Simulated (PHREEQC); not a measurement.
PHREEQC input (Pitzer model, pitzer.dat):

```
SOLUTION 1
  temp 25
  units mol/kgw
  pH 7 charge
  Cl 0.51077
  Mg 0.255
  S(6) 0.00082
  Na 0.00164
  K 0.00077
  C(4) 1 CO2(g) -3.4
END
```

Output (species under 1e-08 mol/kgw left out):

```
Initial solution 1.

-----------------------------Solution composition------------------------------

	Elements           Molality       Moles

	C(4)              1.611e-05   1.611e-05  Equilibrium with CO2(g)
	Cl                5.108e-01   5.108e-01
	K                 7.700e-04   7.700e-04
	Mg                2.550e-01   2.550e-01
	Na                1.640e-03   1.640e-03
	S(6)              8.200e-04   8.200e-04

----------------------------Description of solution----------------------------

                                       pH  =   5.501      Charge balance
                                       pe  =   4.000
    Specific Conductance (µS/cm,  25°C)  = 37932
                        Density (g/cm³)  =   1.01690
                               Volume (L)  =   1.00742
                        Activity of water  =   0.988
                 Ionic strength (mol/kgw)  =   7.682e-01
                       Mass of water (kg)  =   1.000e+00
                 Total alkalinity (eq/kg)  =   2.209e-16
                       Total CO2 (mol/kg)  =   1.611e-05
                       Temperature (°C)  =  25.00
                  Electrical balance (eq)  =  -2.693e-11
 Percent error, 100*(Cat-|An|)/(Cat+|An|)  =  -0.00
                               Iterations  =  25
                         Gamma iterations  =   4
                      Osmotic coefficient  =   0.88331
                         Density of water  =   0.99704
                                  Total H  = 1.110124e+02
                                  Total O  = 5.550953e+01

----------------------------Distribution of species----------------------------

                                                    MacInnes  MacInnes
                                MacInnes       Log       Log       Log    mole V
   Species          Molality    Activity  Molality  Activity     Gamma  cm³/mol

   H+              3.739e-06   3.153e-06    -5.427    -5.501    -0.074      0.00
   H2O             5.551e+01   9.878e-01     1.744    -0.005     0.000     18.07
C(4)          1.611e-05
   CO2             1.240e-05   1.355e-05    -4.907    -4.868     0.039     34.43
   HCO3-           3.713e-06   1.934e-06    -5.430    -5.714    -0.283     26.81
Cl            5.108e-01
   Cl-             5.108e-01   3.169e-01    -0.292    -0.499    -0.207     18.84
K             7.700e-04
   K+              7.700e-04   5.253e-04    -3.114    -3.280    -0.166      9.72
Mg            2.550e-01
   Mg+2            2.550e-01   7.140e-02    -0.593    -1.146    -0.553    -20.34
   MgOH+           3.566e-08   3.473e-08    -7.448    -7.459    -0.011     (0)
Na            1.640e-03
   Na+             1.640e-03   1.220e-03    -2.785    -2.914    -0.129     -0.44
S(6)          8.200e-04
   SO4-2           8.200e-04   5.057e-05    -3.086    -4.296    -1.210     18.64
   HSO4-           2.283e-08   1.519e-08    -7.641    -7.818    -0.177     41.01

------------------------------Saturation indices-------------------------------

  Phase               SI** log IAP   log K(298 K,   1 atm)

  Arcanite         -8.98    -10.86   -1.88  K2SO4
  Bischofite       -6.77     -2.18    4.59  MgCl2:6H2O
  Brucite          -7.26    -18.14  -10.88  Mg(OH)2
  Burkeite        -35.85    -36.63   -0.77  Na6CO3(SO4)2
  Carnallite      -10.38     -5.96    4.42  KMgCl3:6H2O
  CO2(g)           -3.40     -4.87   -1.47  CO2	 Pressure   0.0 atm, phi 1.000
  Epsomite         -3.63     -5.48   -1.85  MgSO4:7H2O
  Glaserite       -17.54    -21.34   -3.80  NaK3(SO4)2
  H2O(g)           -1.51     -0.01    1.50  H2O
  Halite           -4.99     -3.41    1.58  NaCl
  Hexahydrite      -3.91     -5.47   -1.57  MgSO4:6H2O
  Kainite          -9.04     -9.24   -0.19  KMgClSO4:3H2O
  Kalicinite       -9.39    -19.33   -9.94  KHCO3
  Kieserite        -5.18     -5.45   -0.27  MgSO4:H2O
  Leonhardite      -4.58     -5.46   -0.89  MgSO4:4H2O
  Leonite         -12.34    -16.32   -3.98  K2Mg(SO4)2:4H2O
  Magnesite        -3.86    -11.70   -7.83  MgCO3
  MgCl2_2H2O      -16.71     -2.16   14.56  MgCl2:2H2O
  MgCl2_4H2O       -9.14     -2.17    6.98  MgCl2:4H2O
  Mirabilite       -8.94    -10.18   -1.24  Na2SO4:10H2O
  Misenite        -78.51    -89.32  -10.81  K8H6(SO4)7
  Nahcolite        -8.22    -18.97  -10.74  NaHCO3
  Natron          -15.61    -16.43   -0.82  Na2CO3:10H2O
  Pentahydrite     -4.18     -5.47   -1.28  MgSO4:5H2O
  Schoenite       -12.00    -16.33   -4.33  K2Mg(SO4)2:6H2O
  Sylvite          -4.68     -3.78    0.90  KCl
  Thenardite       -9.82    -10.12   -0.30  Na2SO4
  Trona           -23.97    -35.36  -11.38  Na3H(CO3)2:2H2O

**For a gas, SI = log10(fugacity). Fugacity = pressure * phi / 1 atm.
  For ideal gases, phi = 1.
```

Precipitation was switched off in this run. Rows of some solids may be left out of the saturation table. The pe isn't typed and stays at its default of 4, so the indices of metals, sulfur and redox gases mean little.
